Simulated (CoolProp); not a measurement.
Model: reference Helmholtz-energy equation of state, Akasaka 2012, in CoolProp.

Problem. For CF3OCH3 (HFE-143m), give the phase and the cp (kJ/(kg K)), cv (kJ/(kg K)) at 247.2 K and 0.0258 MPa; 273.8 K and 4.3 MPa; 292.6 K and 0.221 MPa.

Solution. 
- 247.2 K and 0.0258 MPa: gas; cp 0.828, cv 0.739
- 273.8 K and 4.3 MPa: liquid; cp 1.38, cv 0.953
- 292.6 K and 0.221 MPa: gas; cp 0.961, cv 0.848
